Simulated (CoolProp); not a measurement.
R1234ze(Z) at 306.41 K and 0.05 MPa is throttled through a valve to 0.00857 MPa with no heat exchange. Each further row changes one setting.

The numbers come from the reference Helmholtz-energy equation of state, Akasaka 2019 in CoolProp.

```tsv
case	temperature change (K)	final density (kg/m³)
as stated	[?]	[?]
outlet pressure 0.00257 MPa	[?]	[?]
outlet pressure 0.0111 MPa	[?]	[?]
```

Problem. Complete the blanks.

Solution. 
- as stated, temperature change (K): -1.5
- as stated, final density (kg/m³): 0.387
- outlet pressure 0.00257 MPa, temperature change (K): -1.7
- outlet pressure 0.00257 MPa, final density (kg/m³): 0.116
- outlet pressure 0.0111 MPa, temperature change (K): -1.4
- outlet pressure 0.0111 MPa, final density (kg/m³): 0.501
